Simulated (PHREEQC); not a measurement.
Part of a PHREEQC output (ion-association model, wateq4f.dat) (species under 1e-09 mol/kgw left out):

```
Initial solution 1.

-----------------------------Solution composition------------------------------

	Elements           Molality       Moles

	F                 5.240e-02   5.240e-02
	K                 3.200e-03   3.200e-03
	Si                1.200e-06   1.200e-06
	Tma               1.300e-02   1.300e-02

----------------------------Description of solution----------------------------

                                       pH  =   2.862      Charge balance
                                       pe  =   4.000
                        Activity of water  =   0.999
                 Ionic strength (mol/kgw)  =   1.774e-02
                       Mass of water (kg)  =   1.000e+00
                 Total alkalinity (eq/kg)  =  -3.620e-02
                       Temperature (°C)  =  25.00
                  Electrical balance (eq)  =  -5.312e-15
 Percent error, 100*(Cat-|An|)/(Cat+|An|)  =  -0.00
                               Iterations  =  13
                                  Total H  = 1.110486e+02
                                  Total O  = 5.550622e+01

----------------------------Distribution of species----------------------------

                                               Log       Log       Log    mole V
   Species          Molality    Activity  Molality  Activity     Gamma  cm³/mol

   H+              1.537e-03   1.374e-03    -2.813    -2.862    -0.049      0.00
   H2O             5.551e+01   9.989e-01     1.744    -0.000     0.000     18.07
F             5.240e-02
   HF              2.861e-02   2.873e-02    -1.543    -1.542     0.002     (0)
   F-              1.597e-02   1.395e-02    -1.797    -1.856    -0.059     (0)
   H2F2            2.142e-03   2.151e-03    -2.669    -2.667     0.002     (0)
   HF2-            1.761e-03   1.538e-03    -2.754    -2.813    -0.059     (0)
   SiF6-2          1.200e-06   7.182e-07    -5.921    -6.144    -0.223     (0)
K             3.200e-03
   K+              3.200e-03   2.796e-03    -2.495    -2.553    -0.059     (0)
Si            1.200e-06
   SiF6-2          1.200e-06   7.182e-07    -5.921    -6.144    -0.223     (0)
Tma           1.300e-02
   Tma+            1.300e-02   1.138e-02    -1.886    -1.944    -0.058     (0)

------------------------------Saturation indices-------------------------------

  Phase               SI** log IAP   log K(298 K,   1 atm)

  Chalcedony      -10.19    -13.74   -3.55  SiO2
  Cristobalite    -10.16    -13.74   -3.59  SiO2
  H2(g)           -13.72    -16.87   -3.15  H2
  H2O(g)           -1.51     -0.00    1.51  H2O
  O2(g)           -55.74    -58.63   -2.89  O2
  Quartz           -9.76    -13.74   -3.98  SiO2
  Silicagel       -10.73    -13.74   -3.02  SiO2
  SiO2(a)         -11.03    -13.74   -2.71  SiO2

**For a gas, SI = log10(fugacity). Fugacity = pressure * phi / 1 atm.
  For ideal gases, phi = 1.
```

Q: What share of the F does its main species hold, and what mean charge does dissolved F carry?

A: HF holds 55 % of the F; over all its species the charge per F is -0.34.

This is a speciation only: nothing precipitates in the calculation. (CH3)4N+ isn't in the database: it is added as a free cation with an ion size of 4 Å. wateq4f.dat counts part of the HF as a dimer, H2F2, which phreeqc.dat doesn't know; its constant is uncertain. SiF6-2 is the database's only silicon fluoride. Rows of some solids may be left out of the saturation table. The pe isn't typed and stays at its default of 4, so the indices of metals, sulfur and redox gases mean little.
